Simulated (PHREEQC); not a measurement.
A made-up water analysis in mg/kgw, 25 °C, pH 6.16, pe 12.3:

| constituent | mg/kgw |
|---|---|
| Na | 0.65 |
| K | 0.258 |
| Ca | 5.95 |
| Mg | 0.803 |
| Cl | 1.45 |
| S(6) as SO4 | 2.7 |
| Alkalinity as HCO3 | 18.7 |
| Ba | 0.135 |
| Li | 0.0684 |
| Si as SiO2 | 0.0954 |

Na is adjusted to close the charge balance.
Valence states are taken as typed.

The numbers come from PHREEQC with the ion-association model, phreeqc.dat.

Each row changes one thing in this solution. Precipitation was switched off in this run.

| case | CO2 (mol/kgw) | HCO3- (mol/kgw) | CaSO4 (mol/kgw) | CaHCO3+ (mol/kgw) | MgSO4 (mol/kgw) | MgHCO3+ (mol/kgw) | SI of Barite (BaSO4) | SI of Quartz (SiO2) |
|---|---|---|---|---|---|---|---|---|
| as made | 0.000464 | 0.000307 | 5.73e-7 | 5.15e-7 | 1.68e-7 | 1.05e-7 | -0.83 | -1.82 |
| S(6) from 2.7 to 8.1 mg/kgw | 0.000462 | 0.000307 | 1.66e-6 | 5.05e-7 | 4.87e-7 | 1.03e-7 | -0.37 | -1.82 |
| S(6) from 2.7 to 5.4 mg/kgw | 0.000463 | 0.000307 | 1.13e-6 | 5.10e-7 | 3.30e-7 | 1.04e-7 | -0.54 | -1.82 |
| all concentrations times 2 at the same typed pH | 0.000914 | 0.000611 | ___ | ___ | 6.01e-7 | 4.00e-7 | ___ | -1.52 |
| temperature from 25 to 55 °C at the same typed pH | 0.000398 | 0.000306 | 6.86e-7 | 6.62e-7 | 3.30e-7 | 1.29e-7 | -1.07 | -2.22 |
| pH from 6.16 to 6.66 at the same alkalinity | 0.000146 | 0.000306 | 5.73e-7 | 5.14e-7 | 1.68e-7 | 1.05e-7 | -0.83 | -1.82 |

Fill in the missing entries.


- all concentrations times 2 at the same typed pH, CaSO4 (mol/kgw): 2.04e-6
- all concentrations times 2 at the same typed pH, CaHCO3+ (mol/kgw): 1.96e-6
- all concentrations times 2 at the same typed pH, SI of Barite (BaSO4): -0.28

Constants without temperature data keep their 25 °C values here.
